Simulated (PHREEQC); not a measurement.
0.6 g of hydrous ferric oxide (600 m²/g; 0.2 weak and 0.005 strong sites per Fe, Dzombak-Morel constants, diffuse double layer) in 1 kg of water with 0.3 mol/kgw of an inert sodium salt and 3.4e-06 mol Na2SO4, at 25 °C; the pH is set by adding NaOH or the inert anion's acid. O2 is buffered at 0.21 atm. No CO2 enters from the air. Nothing may precipitate in this run.

Base run: PHREEQC, ion-association model, wateq4f.dat. Each further column changes one thing. The table gives surface charge σ (C/m²).

```csv
pH,base,background salt from 0.3 to 0.03 mol/kgw,oxide from 0.6 to 3 g/kgw,0.0065 mol/kgw NaAsO2 added
3,0.366,___,0.368,0.142
3.67,0.358,0.304,0.359,___
5,0.268,0.157,0.269,0.028
5.67,0.190,0.097,0.191,0.015
6.33,0.121,0.055,0.121,___
7.67,0.024,___,0.024,0.002
8.33,-0.012,-0.005,-0.012,-0.001
9,-0.051,___,-0.051,-0.005
10.33,-0.166,___,-0.166,-0.044
11,-0.244,-0.137,-0.244,-0.122
```

Task: Some entries are withheld; supply them.

Result: 
- 3, background salt from 0.3 to 0.03 mol/kgw: 0.349
- 3.67, 0.0065 mol/kgw NaAsO2 added: 0.090
- 6.33, 0.0065 mol/kgw NaAsO2 added: 0.010
- 7.67, background salt from 0.3 to 0.03 mol/kgw: 0.009
- 9, background salt from 0.3 to 0.03 mol/kgw: -0.021
- 10.33, background salt from 0.3 to 0.03 mol/kgw: -0.082

The oxide is taken as insoluble; below pH 4 it would dissolve.
